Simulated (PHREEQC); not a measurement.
PHREEQC input (ion-association model, wateq4f.dat):

```
SOLUTION 1
  temp 25
  units mmol/kgw
  pH 7 charge
  Br 28
  Cd 14
  C(4) 1 CO2(g) -3.4
END
```

Output (species under 1e-10 mol/kgw left out):

```
Initial solution 1.

-----------------------------Solution composition------------------------------

	Elements           Molality       Moles

	Br                2.800e-02   2.800e-02
	C(4)              1.636e-05   1.636e-05  Equilibrium with CO2(g)
	Cd                1.400e-02   1.400e-02

----------------------------Description of solution----------------------------

                                       pH  =   5.578      Charge balance
                                       pe  =   4.000
                        Activity of water  =   0.999
                 Ionic strength (mol/kgw)  =   2.402e-02
                       Mass of water (kg)  =   1.000e+00
                 Total alkalinity (eq/kg)  =  -1.045e-15
                       Total CO2 (mol/kg)  =   1.636e-05
                       Temperature (°C)  =  25.00
                  Electrical balance (eq)  =   1.830e-16
 Percent error, 100*(Cat-|An|)/(Cat+|An|)  =   0.00
                               Iterations  =   8
                                  Total H  = 1.110124e+02
                                  Total O  = 5.550625e+01

----------------------------Distribution of species----------------------------

                                               Log       Log       Log    mole V
   Species          Molality    Activity  Molality  Activity     Gamma  cm³/mol

   H+              2.992e-06   2.641e-06    -5.524    -5.578    -0.054      0.00
   OH-             4.421e-09   3.788e-09    -8.355    -8.422    -0.067     (0)
   H2O             5.551e+01   9.994e-01     1.744    -0.000     0.000     18.07
Br            2.800e-02
   Br-             1.871e-02   1.612e-02    -1.728    -1.793    -0.065     (0)
   CdBr+           8.091e-03   6.970e-03    -2.092    -2.157    -0.065     (0)
   CdBr2           6.000e-04   6.033e-04    -3.222    -3.219     0.002     (0)
C(4)          1.636e-05
   CO2             1.348e-05   1.355e-05    -4.870    -4.868     0.002     (0)
   HCO3-           2.631e-06   2.281e-06    -5.580    -5.642    -0.062     (0)
   CdHCO3+         2.448e-07   2.109e-07    -6.611    -6.676    -0.065     (0)
Cd            1.400e-02
   CdBr+           8.091e-03   6.970e-03    -2.092    -2.157    -0.065     (0)
   Cd+2            5.309e-03   2.924e-03    -2.275    -2.534    -0.259     (0)
   CdBr2           6.000e-04   6.033e-04    -3.222    -3.219     0.002     (0)
   CdHCO3+         2.448e-07   2.109e-07    -6.611    -6.676    -0.065     (0)
   CdOH+           1.068e-07   9.202e-08    -6.971    -7.036    -0.065     (0)
   Cd2OH+3         5.043e-09   1.318e-09    -8.297    -8.880    -0.583     (0)

------------------------------Saturation indices-------------------------------

  Phase               SI** log IAP   log K(298 K,   1 atm)

  Cd(gamma)       -24.12    -10.53   13.59  Cd
  Cd(OH)2          -5.03      8.62   13.65  Cd(OH)2
  Cd(OH)2(a)       -5.11      8.62   13.73  Cd(OH)2
  CdBr2:4H2O       -3.70     -6.12   -2.42  CdBr2:4H2O
  CdMetal         -24.02    -10.53   13.49  Cd
  CO2(g)           -3.40     -4.87   -1.47  CO2
  H2(g)           -19.16    -22.31   -3.15  H2
  H2O(g)           -1.51     -0.00    1.51  H2O
  Monteponite      -5.15      8.62   13.77  CdO
  O2(g)           -44.88    -47.77   -2.89  O2
  Otavite          -0.83    -12.93  -12.10  CdCO3

**For a gas, SI = log10(fugacity). Fugacity = pressure * phi / 1 atm.
  For ideal gases, phi = 1.
```

This is a speciation only: nothing precipitates in the calculation. Species that the database lacks are ignored. Rows of some solids may be left out of the saturation table. The pe isn't typed and stays at its default of 4, so the indices of metals, sulfur and redox gases mean little.
